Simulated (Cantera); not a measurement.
A perfectly stirred reactor is fed with 6.43 % C₂H₄, 19.7 % O₂, 73.9 % N₂, at 7.20 bar; it is adiabatic with a 500 K inlet, and is followed from long to short residence time, starting on the burning branch (τ in s: 0.14, 0.057, 0.023, 0.0091, 0.0036, 0.0014, 0.00058, 0.00023, 9.2e-05, 3.7e-05, 1.5e-05).

Detailed kinetics in Cantera: GRI-Mech 3.0 (53 species, 325 reactions). GRI-Mech 3.0 was tuned for natural gas; its chemistry of ethylene as a main component is partial and can be far from experiment.

### Question
Predict: blow-out, bracketed by the residence times tried; x(C₂H₄) at τ = 0.140 s; x(O₂) at τ = 0.140 s; x(CH₂) at τ = 0.140 s; x(HO₂) at τ = 0.140 s; x(C₂H) at τ = 0.140 s; x(C₂H₄) at τ = 1.40 ms; x(O₂) at τ = 1.40 ms; x(CH₂) at τ = 1.40 ms; x(HO₂) at τ = 1.40 ms; x(C₂H) at τ = 1.40 ms.

### Answer
```json
{
  "blow_out_bracketed_by_the_residence_times_tried": "burning at 15.0 µs, the shortest tried",
  "x(C₂H₄) at τ = 0.140 s": "1.05e-7",
  "x(O₂) at τ = 0.140 s": "0.00991",
  "x(CH₂) at τ = 0.140 s": "9.14e-9",
  "x(HO₂) at τ = 0.140 s": "2.72e-6",
  "x(C₂H) at τ = 0.140 s": "2.46e-9",
  "x(C₂H₄) at τ = 1.40 ms": "8.39e-6",
  "x(O₂) at τ = 1.40 ms": "0.0134",
  "x(CH₂) at τ = 1.40 ms": "7.62e-7",
  "x(HO₂) at τ = 1.40 ms": "4.01e-6",
  "x(C₂H) at τ = 1.40 ms": "1.77e-7"
}
```
